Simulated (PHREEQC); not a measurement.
Alkaline etch or developer with polishing slurry liquid: speciation

Solution A (0.0029 mol NaOH and 0.0011 mol Na2SiO3 per kg of water) is mixed with solution B (0.016 mol/kgw HNO3 and 0.46 mol/kgw KNO3) at 25 °C; shares are by mass of water, 1 kg in all. Oxygen alone is held at its pressure in air (log pO2 = -0.68). CO2 from the air is kept out. Precipitation was switched off in this run.

Equilibrium calculation in PHREEQC: ion-association model, phreeqc.dat.

Question: Predict pH, H3SiO4- (mol/kgw), H4SiO4 (mol/kgw) at share of solution B = 0.2, 0.3, 0.6.

Answer: 
```csv
share of solution B,pH,H3SiO4- (mol/kgw),H4SiO4 (mol/kgw)
0.2,10.20,0.000666,0.000213
0.3,3.00,1.58e-10,0.000770
0.6,2.23,1.69e-11,0.000440
```

Along this series the solution becomes supersaturated in solids that the run did not let form, among them Quartz.
